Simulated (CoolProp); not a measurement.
CHF3 (R23) at 298.15 K and 7.01 MPa is throttled through a valve to 3.97 MPa with no heat exchange. Each further row changes one setting.

The numbers come from the reference Helmholtz-energy equation of state, Penoncello 2003 in CoolProp.

```
case                      temperature change (K)                       final phase  final density (kg/m³)
------------------------  ----------------------  --------------------------------  ---------------------
as stated                                   -6.9  two-phase, vapour fraction 0.039                    771
outlet pressure 1.19 MPa                   -50.0  two-phase, vapour fraction 0.445                    109
outlet pressure 5.16 MPa                    -3.1                            liquid                    860
```
